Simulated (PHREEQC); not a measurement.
PHREEQC input (ion-association model, phreeqc.dat):

```
SOLUTION 1
  temp 20
  units mg/L
  pH 3.53
  pe 11.1
  Na 141
  K 2.75
  Ca 919
  Mg 25
  Cl 292 charge
  S(6) 2350 as SO4
  Zn 13.4
  Mn(2) 1.45
  N(5) 1.13 as NO3
END
```

Output (species under 1e-12 mol/kgw left out):

```
Initial solution 1.

-----------------------------Solution composition------------------------------

	Elements           Molality       Moles

	Ca                2.302e-02   2.302e-02
	Cl                6.243e-03   6.243e-03  Charge balance
	K                 7.059e-05   7.059e-05
	Mg                1.032e-03   1.032e-03
	Mn(2)             2.649e-05   2.649e-05
	N(5)              1.829e-05   1.829e-05
	Na                6.156e-03   6.156e-03
	S(6)              2.455e-02   2.455e-02
	Zn                2.058e-04   2.058e-04

----------------------------Description of solution----------------------------

                                       pH  =   3.530
                                       pe  =  11.100
    Specific Conductance (µS/cm,  20°C)  = 3612
                        Density (g/cm³)  =   1.00176
                               Volume (L)  =   1.00192
                        Activity of water  =   0.999
                 Ionic strength (mol/kgw)  =   7.112e-02
                       Mass of water (kg)  =   1.000e+00
                 Total alkalinity (eq/kg)  =  -5.846e-04
                       Temperature (°C)  =  20.00
                  Electrical balance (eq)  =  -1.838e-14
 Percent error, 100*(Cat-|An|)/(Cat+|An|)  =  -0.00
                               Iterations  =   9
                                  Total H  = 1.110130e+02
                                  Total O  = 5.560449e+01

----------------------------Distribution of species----------------------------

                                               Log       Log       Log    mole V
   Species          Molality    Activity  Molality  Activity     Gamma  cm³/mol

   H+              3.512e-04   2.951e-04    -3.455    -3.530    -0.075      0.00
   OH-             2.940e-11   2.317e-11   -10.532   -10.635    -0.103     -4.04
   H2O             5.551e+01   9.991e-01     1.744    -0.000     0.000     18.05
Ca            2.302e-02
   Ca+2            1.543e-02   6.680e-03    -1.812    -2.175    -0.364    -17.62
   CaSO4           7.564e-03   7.689e-03    -2.121    -2.114     0.007      7.30
   CaHSO4+         1.736e-05   1.392e-05    -4.761    -4.856    -0.096     (0)
   CaOH+           4.678e-12   3.753e-12   -11.330   -11.426    -0.096     (0)
Cl            6.243e-03
   Cl-             6.242e-03   4.945e-03    -2.205    -2.306    -0.101     18.12
   ZnCl+           6.741e-07   5.355e-07    -6.171    -6.271    -0.100    -19.27
   MnCl+           1.976e-07   1.592e-07    -6.704    -6.798    -0.094     -4.30
   ZnCl2           2.673e-09   2.717e-09    -8.573    -8.566     0.007    112.53
   MnCl2           3.381e-10   3.437e-10    -9.471    -9.464     0.007     92.48
   ZnOHCl          2.746e-11   2.791e-11   -10.561   -10.554     0.007     (0)
   ZnCl3-          1.840e-11   1.462e-11   -10.735   -10.835    -0.100     16.13
K             7.059e-05
   K+              6.774e-05   5.353e-05    -4.169    -4.271    -0.102      9.02
   KSO4-           2.858e-06   2.314e-06    -5.544    -5.636    -0.092     34.17
Mg            1.032e-03
   Mg+2            6.421e-04   2.867e-04    -3.192    -3.543    -0.350    -21.07
   MgSO4           3.900e-04   3.965e-04    -3.409    -3.402     0.007      5.63
   MgOH+           2.714e-12   2.227e-12   -11.566   -11.652    -0.086     (0)
Mn(2)         2.649e-05
   Mn+2            1.786e-05   7.904e-06    -4.748    -5.102    -0.354    -18.55
   MnSO4           8.438e-06   8.578e-06    -5.074    -5.067     0.007     24.92
   MnCl+           1.976e-07   1.592e-07    -6.704    -6.798    -0.094     -4.30
   MnCl2           3.381e-10   3.437e-10    -9.471    -9.464     0.007     92.48
N(5)          1.829e-05
   NO3-            1.829e-05   1.430e-05    -4.738    -4.845    -0.107     29.20
Na            6.156e-03
   Na+             5.963e-03   4.807e-03    -2.225    -2.318    -0.094     -1.43
   NaSO4-          1.937e-04   1.568e-04    -3.713    -3.805    -0.092     15.94
S(6)          2.455e-02
   SO4-2           1.607e-02   6.724e-03    -1.794    -2.172    -0.378     14.64
   CaSO4           7.564e-03   7.689e-03    -2.121    -2.114     0.007      7.30
   MgSO4           3.900e-04   3.965e-04    -3.409    -3.402     0.007      5.63
   HSO4-           2.161e-04   1.734e-04    -3.665    -3.761    -0.096     40.11
   NaSO4-          1.937e-04   1.568e-04    -3.713    -3.805    -0.092     15.94
   ZnSO4           7.508e-05   7.632e-05    -4.124    -4.117     0.007     22.58
   CaHSO4+         1.736e-05   1.392e-05    -4.761    -4.856    -0.096     (0)
   Zn(SO4)2-2      1.047e-05   4.338e-06    -4.980    -5.363    -0.383    -16.21
   MnSO4           8.438e-06   8.578e-06    -5.074    -5.067     0.007     24.92
   KSO4-           2.858e-06   2.314e-06    -5.544    -5.636    -0.092     34.17
Zn            2.058e-04
   Zn+2            1.195e-04   5.035e-05    -3.923    -4.298    -0.375    -24.45
   ZnSO4           7.508e-05   7.632e-05    -4.124    -4.117     0.007     22.58
   Zn(SO4)2-2      1.047e-05   4.338e-06    -4.980    -5.363    -0.383    -16.21
   ZnCl+           6.741e-07   5.355e-07    -6.171    -6.271    -0.100    -19.27
   ZnCl2           2.673e-09   2.717e-09    -8.573    -8.566     0.007    112.53
   ZnOH+           1.584e-10   1.271e-10    -9.800    -9.896    -0.096     (0)
   ZnOHCl          2.746e-11   2.791e-11   -10.561   -10.554     0.007     (0)
   ZnCl3-          1.840e-11   1.462e-11   -10.735   -10.835    -0.100     16.13

------------------------------Saturation indices-------------------------------

  Phase               SI** log IAP   log K(293 K,   1 atm)

  Gypsum            0.23     -4.35   -4.58  CaSO4:2H2O
  H2(g)           -29.30    -32.39   -3.09  H2
  H2O(g)           -1.63     -0.00    1.63  H2O
  Halite           -6.19     -4.62    1.57  NaCl
  Hausmannite     -27.16     35.13   62.29  Mn3O4
  Manganite        -8.75     16.59   25.34  MnOOH
  O2(g)           -26.39    -29.25   -2.85  O2
  Pyrochroite     -13.24      1.96   15.20  Mn(OH)2
  Pyrolusite      -10.98     31.22   42.19  MnO2:H2O
  Sylvite          -7.45     -6.58    0.87  KCl
  Zn(OH)2(e)       -8.74      2.76   11.50  Zn(OH)2

**For a gas, SI = log10(fugacity). Fugacity = pressure * phi / 1 atm.
  For ideal gases, phi = 1.
```

No solid was allowed to form. Saturation is exceeded, for instance for Gypsum; the values hold only as long as no solid forms. Rows of some solids may be left out of the saturation table.
